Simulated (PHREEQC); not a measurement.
Solution (25 °C): 47 mmol/kgw (CH3)4NCl, 0.12 mmol/kgw Na2HPO4 and 1.6 mmol/kgw H4SiO4. Closed to the air; pH follows from the charge balance.

The numbers come from PHREEQC with the ion-association model, phreeqc.dat.

Q: The ionic strength comes out as 0.0473 mol/kgw. What activity coefficients do Na+, HPO4-2, H3SiO4-, H2PO4-, Cl- get?

A: Na+ 0.83, HPO4-2 0.47, H3SiO4- 0.82, H2PO4- 0.83, Cl- 0.82.

No solid was allowed to form. The solution is supersaturated, for example in Quartz (slow to form), Chalcedony (slow to form), so a real one may precipitate; this is no full list. (CH3)4N+ isn't in the database: it is added as a free cation with an ion size of 4 Å.
